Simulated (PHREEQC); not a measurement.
PHREEQC input (ion-association model, phreeqc.dat):

```
SOLUTION 1
  temp 50
  units mol/kgw
  pH 7 charge
  B 0.079
  C(4) 0.00022
  Na 0.00044
  S(-2) 0.0084
END
```

Output:

```
Initial solution 1.

-----------------------------Solution composition------------------------------

	Elements           Molality       Moles

	B                 7.900e-02   7.900e-02
	C(4)              2.200e-04   2.200e-04
	Na                4.400e-04   4.400e-04
	S(-2)             8.400e-03   8.400e-03

----------------------------Description of solution----------------------------

                                       pH  =   5.378      Charge balance
                                       pe  =   4.000
    Specific Conductance (µS/cm,  50°C)  = 81
                        Density (g/cm³)  =   0.98971
                               Volume (L)  =   1.01564
                        Activity of water  =   0.999
                 Ionic strength (mol/kgw)  =   4.443e-04
                       Mass of water (kg)  =   1.000e+00
                 Total alkalinity (eq/kg)  =   4.400e-04
                       Total CO2 (mol/kg)  =   2.200e-04
                       Temperature (°C)  =  50.00
                  Electrical balance (eq)  =  -2.386e-16
 Percent error, 100*(Cat-|An|)/(Cat+|An|)  =  -0.00
                               Iterations  =   7
                                  Total H  = 1.112658e+02
                                  Total O  = 5.574368e+01

----------------------------Distribution of species----------------------------

                                               Log       Log       Log    mole V
   Species          Molality    Activity  Molality  Activity     Gamma  cm³/mol

   H+              4.289e-06   4.186e-06    -5.368    -5.378    -0.011      0.00
   OH-             1.339e-08   1.306e-08    -7.873    -7.884    -0.011     -3.81
   H2O             5.551e+01   9.985e-01     1.744    -0.001     0.000     18.23
B             7.900e-02
   H3BO3           7.898e-02   7.899e-02    -1.102    -1.102     0.000     40.67
   H2BO3-          1.697e-05   1.654e-05    -4.770    -4.781    -0.011     (0)
C(4)          2.200e-04
   CO2             1.953e-04   1.953e-04    -3.709    -3.709     0.000     35.66
   HCO3-           2.473e-05   2.412e-05    -4.607    -4.618    -0.011     25.69
   NaHCO3          5.107e-09   5.108e-09    -8.292    -8.292     0.000      1.80
   (CO2)2          1.431e-09   1.432e-09    -8.844    -8.844     0.000     71.32
   CO3-2           4.262e-10   3.857e-10    -9.370    -9.414    -0.043     -5.35
   NaCO3-          1.011e-11   9.862e-12   -10.995   -11.006    -0.011     -0.01
H(0)          1.972e-22
   H2              9.858e-23   9.859e-23   -22.006   -22.006     0.000     28.59
Na            4.400e-04
   Na+             4.400e-04   4.291e-04    -3.357    -3.367    -0.011     -0.54
   NaHCO3          5.107e-09   5.108e-09    -8.292    -8.292     0.000      1.80
   NaCO3-          1.011e-11   9.862e-12   -10.995   -11.006    -0.011     -0.01
   NaOH            5.602e-22   5.602e-22   -21.252   -21.252     0.000     (0)
O(0)          0.000e+00
   O2              0.000e+00   0.000e+00   -40.925   -40.925     0.000     31.92
S(-2)         8.400e-03
   H2S             7.997e-03   7.998e-03    -2.097    -2.097     0.000     37.24
   HS-             4.026e-04   3.925e-04    -3.395    -3.406    -0.011     21.12
   S-2             6.078e-11   5.498e-11   -10.216   -10.260    -0.044     (0)

------------------------------Saturation indices-------------------------------

  Phase               SI** log IAP   log K(323 K,   1 atm)

  CO2(g)           -2.00     -3.71   -1.71  CO2
  H2(g)           -18.87    -22.01   -3.14  H2
  H2O(g)           -0.92     -0.00    0.92  H2O
  H2S(g)           -0.84     -8.78   -7.95  H2S
  O2(g)           -37.90    -40.93   -3.03  O2
  Sulfur           12.32     16.66    4.34  S

**For a gas, SI = log10(fugacity). Fugacity = pressure * phi / 1 atm.
  For ideal gases, phi = 1.
```

Precipitation was switched off in this run. Constants without temperature data keep their 25 °C values here. Rows of some solids may be left out of the saturation table. The pe isn't typed and stays at its default of 4, so the indices of metals, sulfur and redox gases mean little. Solids whose constants lack an enthalpy keep their 25 °C log K in the table.
